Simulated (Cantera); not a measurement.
An adiabatic, constant-pressure homogeneous reactor starts with C₃H₈ : O₂ : N₂ = 1 : 2.63 : 9.89 (molar parts), equivalence ratio 1.9, at 1225 K and 19.0 bar.

Cantera simulation using GRI-Mech 3.0 (53 species, 325 reactions); the numbers are that mechanism's predictions, not measurements. GRI-Mech 3.0 was tuned for natural gas; its chemistry of propane as a main component is partial and can be far from experiment. The pressure lies above the range GRI-Mech 3.0 was tuned for (to about 10 atm).

One state of this run: T (K) = 2451; x C₃H₈ = <1e-12; x O₂ = 9.16e-7; x H = 0.00165; x H₂O = 0.111; x CH₂CO = 9.55e-12; x H₂O₂ = 2.93e-9. x: mole fraction; the columns are a selection and need not sum to one.

Q: Which value of t (s) does it belong to?
A) 7.87e-6
B) 0.000479
C) 3.10e-5
D) 0.452

A: D, 0.452
